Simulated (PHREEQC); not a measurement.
Predominance of As at 25 °C: total As 2e-06 mol/kgw, C(4) 0.017, in an inert sodium salt; pH is set by adding NaOH or an inert acid, and the ionic strength runs from 0.052 to 0.21 mol/kgw over the map. No CO2 enters from the air. The second axis is pe, inside the stability field of water, with full redox equilibrium; C(-4) is shut off. Only these solids could form: Arsenolite, As_native.  Each point names the form that holds most of the As.

Equilibrium calculation in PHREEQC: ion-association model, wateq4f.dat.

### Question
At pe = 2, how does the predominant form change with pH (grid from 1 to 13, step 1)?

### Answer
H3AsO3 (aq) at pH 1 to 5; H2AsO4- at pH 6; HAsO4-2 at pH 7 to 11; AsO4-3 at pH 12 to 13.

### Question
At pe = -4, how does the predominant form change with pH (grid from 5 to 13, step 1)?

### Answer
As_native (solid) at pH 5 to 6; H3AsO3 (aq) at pH 7 to 9; HAsO4-2 at pH 10 to 11; AsO4-3 at pH 12 to 13.

Phases and species missing from the database can't appear, and slow reactions may keep a real system off this map.
